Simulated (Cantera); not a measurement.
# Silicon carbide growth: Si(CH₃)₄ + C₂H₄ + H₂

Charge: 1 mol Si(CH₃)₄, 0.16 mol C₂H₄, 890 mol H₂.

Equilibrium computed with Cantera from the NASA thermochemical tables; the gas is ideal and each condensed phase is pure. Candidate condensed phases: C, C₆H₆, C₇H₈, C₈H₁₈, Si, SiC; 87 gas species. Equilibrium is a limit: real reactors are often held back by kinetics, nucleation or transport.

**Question.** Map the stable condensed phases over T = 1400, 1450, 1500, 1550, 1600, 1650, 1700, 1750, 1800, 1850, 1900 °C and P in Pa = 100, 270, 720, 1900, 5200, 14000, 37000, 100000.

**Answer.** 
```
T in °C \ P in Pa
            100    270    720   1900   5200  14000  37000 100000
   1900       A      A      A      A      B      B      B      B
   1850       A      A      A      C      C      C      C      C
   1800       A      A      A      C      C      C      C      C
   1750       A      A      C      C      C      C      C      C
   1700       A      C      C      C      C      C      C      C
   1650       C      C      C      C      C      C      C      C
   1600       C      C      C      C      C      C      C      C
   1550       C      C      C      C      C      C      C      C
   1500       C      C      C      C      C      C      C      C
   1450       C      C      C      C      C      C      C      C
   1400       C      C      C      C      C      C      C      C
```
A: C; B: SiC; C: C + SiC.
